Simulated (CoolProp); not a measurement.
Values from CoolProp's reference Helmholtz-energy equation of state, Akasaka 2012.

**Question.** Give the vapour pressure (kPa), liquid density (kg/m³), vapour density (kg/m³), enthalpy of vaporisation (kJ/kg) of saturated CF3OCH3 (HFE-143m) at 4.25, 17.05 °C.

**Answer.** 
```csv
T (°C),p (kPa),liquid density (kg/m³),vapour density (kg/m³),enthalpy of vaporisation (kJ/kg)
4.25,298,1160,14.4,195
17.05,452,1120,21.6,185
```
